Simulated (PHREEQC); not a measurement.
Part of a PHREEQC output (ion-association model, wateq4f.dat) (species under 1e-09 mol/kgw left out):

```
Initial solution 1.

-----------------------------Solution composition------------------------------

	Elements           Molality       Moles

	C(4)              1.510e-03   1.510e-03
	K                 1.160e-03   1.160e-03
	Na                9.800e-02   9.800e-02

----------------------------Description of solution----------------------------

                                       pH  =  11.466      Charge balance
                                       pe  =   4.000
                        Activity of water  =   0.997
                 Ionic strength (mol/kgw)  =   9.806e-02
                       Mass of water (kg)  =   1.000e+00
                 Total alkalinity (eq/kg)  =   9.916e-02
                       Total CO2 (mol/kg)  =   1.510e-03
                       Temperature (°C)  =  80.00
                  Electrical balance (eq)  =  -7.216e-15
 Percent error, 100*(Cat-|An|)/(Cat+|An|)  =  -0.00
                               Iterations  =  10
                                  Total H  = 1.111086e+02
                                  Total O  = 5.560689e+01

----------------------------Distribution of species----------------------------

                                               Log       Log       Log    mole V
   Species          Molality    Activity  Molality  Activity     Gamma  cm³/mol

   OH-             9.614e-02   7.119e-02    -1.017    -1.148    -0.130     (0)
   H2O             5.551e+01   9.967e-01     1.744    -0.001     0.000     18.54
C(4)          1.510e-03
   NaCO3-          1.305e-03   1.004e-03    -2.884    -2.998    -0.114     (0)
   CO3-2           2.008e-04   7.040e-05    -3.697    -4.152    -0.455     (0)
   HCO3-           4.178e-06   3.215e-06    -5.379    -5.493    -0.114     (0)
   NaHCO3          1.302e-07   1.331e-07    -6.885    -6.876     0.010     (0)
K             1.160e-03
   K+              1.160e-03   8.619e-04    -2.936    -3.065    -0.129     (0)
Na            9.800e-02
   Na+             9.669e-02   7.364e-02    -1.015    -1.133    -0.118     (0)
   NaCO3-          1.305e-03   1.004e-03    -2.884    -2.998    -0.114     (0)
   NaHCO3          1.302e-07   1.331e-07    -6.885    -6.876     0.010     (0)
O(0)          2.878e-09
   O2              1.439e-09   1.472e-09    -8.842    -8.832     0.010     (0)

------------------------------Saturation indices-------------------------------

  Phase               SI** log IAP   log K(353 K,   1 atm)

  CO2(g)           -8.72    -10.62   -1.90  CO2
  H2(g)           -30.93    -34.28   -3.35  H2
  H2O(g)           -0.31     -0.00    0.31  H2O
  Nahcolite        -6.50     -6.63   -0.12  NaHCO3
  Natron           -6.92     -6.43    0.49  Na2CO3:10H2O
  O2(g)            -5.73     -8.83   -3.11  O2
  Thermonatrite    -6.22     -6.42   -0.19  Na2CO3:H2O
  Trona           -10.20    -13.05   -2.85  NaHCO3:Na2CO3:2H2O

**For a gas, SI = log10(fugacity). Fugacity = pressure * phi / 1 atm.
  For ideal gases, phi = 1.
```

Q: What share of the C does its main species hold, and what mean charge does dissolved C carry?

A: NaCO3- holds 86 % of the C; over all its species the charge per C is -1.13.

No solid was allowed to form. Away from 25 °C the constants follow the database's enthalpies or fits; those with neither stay at their 25 °C values. Rows of some solids may be left out of the saturation table. The pe isn't typed and stays at its default of 4, so the indices of metals, sulfur and redox gases mean little. Solids whose constants lack an enthalpy keep their 25 °C log K in the table.
